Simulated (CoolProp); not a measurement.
The fluid at 154.85 K and 1.67 MPa (liquid) is heated at constant pressure to 330.4 K. The same conditions are run with several fluids, on thermodynamics alone (safety and materials aside).

Values from CoolProp's reference Helmholtz-energy equation of state of each fluid (1-butene: Lemmon 2005; n-pentane: Thol 2019; isobutene: Lemmon 2005; vinyl chloride: Thol 2022; dimethyl ether: Wu 2011).

```tsv
fluid	heat (kJ/kg)	final density (kg/m³)
1-butene	(withheld)	548
n-pentane	375	(withheld)
isobutene	(withheld)	548
vinyl chloride	266	837
dimethyl ether	399	(withheld)
```

**Question.** What belongs in the gaps?

**Answer.** 
- 1-butene, heat (kJ/kg): 371
- n-pentane, final density (kg/m³): 590
- isobutene, heat (kJ/kg): 380
- dimethyl ether, final density (kg/m³): 606
